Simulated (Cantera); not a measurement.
# Dilute partial oxidation

An isothermal, constant-pressure homogeneous reactor starts with 2.04 % C₂H₄, 0.613 % O₂, 97.3 % N₂, at 1450 K and 1000000 Pa.

Cantera simulation using GRI-Mech 3.0 (53 species, 325 reactions); the numbers are that mechanism's predictions, not measurements. GRI-Mech 3.0 was tuned for natural gas; its chemistry of ethylene as a main component is partial and can be far from experiment. GRI-Mech 3.0 stops at C3 and has no aromatics, soot or wall deposition, so with more carbon than oxygen in the feed, carbon stays in small species such as C2H2 where larger ones or solid carbon would form.

```json
[
 {"t (s)": "4.00e-6", "x C₂H₄": "0.0204", "x O₂": "0.00613", "x N₂O": "<1e-12", "x HCO": "2.24e-10", "x CH₂O": "4.35e-9", "x C₂H₂": "7.56e-7", "x CH₃": "6.28e-9"},
 {"t (s)": "1.39e-5", "x C₂H₄": "0.0204", "x O₂": "0.00613", "x N₂O": "1.98e-11", "x HCO": "5.07e-8", "x CH₂O": "1.34e-6", "x C₂H₂": "5.91e-6", "x CH₃": "1.92e-6"},
 {"t (s)": "4.80e-5", "x C₂H₄": "0.0145", "x O₂": "0.00309", "x N₂O": "7.80e-9", "x HCO": "1.23e-6", "x CH₂O": "0.000291", "x C₂H₂": "0.00216", "x CH₃": "0.000123"},
 {"t (s)": "0.000167", "x C₂H₄": "0.0105", "x O₂": "0.00115", "x N₂O": "1.20e-8", "x HCO": "1.26e-7", "x CH₂O": "0.000108", "x C₂H₂": "0.00447", "x CH₃": "4.73e-5"},
 {"t (s)": "0.000577", "x C₂H₄": "0.00752", "x O₂": "0.000386", "x N₂O": "1.25e-8", "x HCO": "1.43e-8", "x CH₂O": "2.66e-5", "x C₂H₂": "0.00686", "x CH₃": "2.06e-5"},
 {"t (s)": "0.00200", "x C₂H₄": "0.00460", "x O₂": "0.000104", "x N₂O": "9.87e-9", "x HCO": "1.53e-9", "x CH₂O": "4.64e-6", "x C₂H₂": "0.00954", "x CH₃": "8.73e-6"},
 {"t (s)": "0.00693", "x C₂H₄": "0.00244", "x O₂": "2.59e-5", "x N₂O": "4.68e-9", "x HCO": "2.31e-10", "x CH₂O": "7.49e-7", "x C₂H₂": "0.0116", "x CH₃": "3.18e-6"},
 {"t (s)": "0.0240", "x C₂H₄": "0.00134", "x O₂": "4.93e-6", "x N₂O": "5.61e-10", "x HCO": "8.92e-11", "x CH₂O": "1.06e-7", "x C₂H₂": "0.0127", "x CH₃": "1.63e-6"},
 {"t (s)": "0.0833", "x C₂H₄": "0.00103", "x O₂": "1.03e-7", "x N₂O": "1.55e-12", "x HCO": "7.38e-11", "x CH₂O": "7.18e-9", "x C₂H₂": "0.0129", "x CH₃": "1.43e-6"},
 {"t (s)": "0.289", "x C₂H₄": "0.00102", "x O₂": "<1e-12", "x N₂O": "<1e-12", "x HCO": "7.28e-11", "x CH₂O": "5.26e-9", "x C₂H₂": "0.0129", "x CH₃": "1.47e-6"},
 {"t (s)": "1.00", "x C₂H₄": "0.00100", "x O₂": "<1e-12", "x N₂O": "<1e-12", "x HCO": "7.13e-11", "x CH₂O": "5.21e-9", "x C₂H₂": "0.0128", "x CH₃": "1.56e-6"}
]
```
x: mole fraction; the columns are a selection and need not sum to one.

Equilibrium at this temperature and pressure: C₂H₄ 0.000222, O₂ <1e-12, N₂O <1e-12, HCO 1.07e-10, CH₂O 1.19e-9, C₂H₂ 0.00211, CH₃ 9.19e-7 (gas phase only).
